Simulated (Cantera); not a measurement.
A Cantera script and what it prints.

```python
import numpy as np
import cantera as ct

gas_names = """
    O2 CL2
""".split()
cond_names = """
    Sr(b) SrCL2(a) SrO(s)
""".split()


# ... load() reads the species with a 1 bar reference pressure and builds the phases ...
species = {s.name: s for s in load("nasa_gas.yaml", gas_names) + load("nasa_condensed.yaml", cond_names)}
T = 975
g = {n: (s.thermo.h(T) - T * s.thermo.s(T)) / (ct.gas_constant * T * np.log(10)) for n, s in species.items()}
valid = cond_names  # the entries whose range holds T


def stable(la, lb):
    # potentials (over RT ln 10) of the two non-metals from log10 p(O2) and log10 p(CL2) in bar
    mu = {}
    mu["O"] = (g["O2"] + la) / 2
    mu["Cl"] = (g["CL2"] + lb) / 2
    cost = {}
    for n in valid:
        c = species[n].composition
        cost[n] = (g[n] - sum(c.get(e, 0) * m for e, m in mu.items())) / c["Sr"]
    return min(cost, key=cost.get)


results = []
for lb in [0, -3.7, -7.3, -11, -14.7, -18.3, -22, -25.7, -29.3, -33, -36.7, -40.3, -44]:
    row = [stable(la, lb) for la in [-45, -41.8, -38.6, -35.4, -32.1, -28.9, -25.7, -22.5, -19.3, -16.1, -12.9, -9.6, -6.4, -3.2, 0]]
    results.append(row)
    print(f"{lb:6.1f}  " + " ".join(f"{valid.index(n):x}" for n in row))
print("key: " + ", ".join(f"{i:x} {n}" for i, n in enumerate(valid)))
```

It prints:

```
   0.0  1 1 1 1 1 1 1 1 1 1 1 1 1 1 1
  -3.7  1 1 1 1 1 1 1 1 1 1 1 1 1 1 1
  -7.3  1 1 1 1 1 1 1 1 1 1 1 1 1 1 1
 -11.0  1 1 1 1 1 1 1 1 1 1 1 1 1 1 2
 -14.7  1 1 1 1 1 1 1 1 1 1 1 2 2 2 2
 -18.3  1 1 1 1 1 1 1 1 1 2 2 2 2 2 2
 -22.0  1 1 1 1 1 1 1 2 2 2 2 2 2 2 2
 -25.7  1 1 1 1 1 2 2 2 2 2 2 2 2 2 2
 -29.3  1 1 2 2 2 2 2 2 2 2 2 2 2 2 2
 -33.0  2 2 2 2 2 2 2 2 2 2 2 2 2 2 2
 -36.7  2 2 2 2 2 2 2 2 2 2 2 2 2 2 2
 -40.3  2 2 2 2 2 2 2 2 2 2 2 2 2 2 2
 -44.0  2 2 2 2 2 2 2 2 2 2 2 2 2 2 2
key: 0 Sr(b), 1 SrCL2(a), 2 SrO(s)
```

Source: NASA polynomial tables (part measured, part estimated), evaluated in Cantera. Not in the tables: the peroxide, oxide halides.
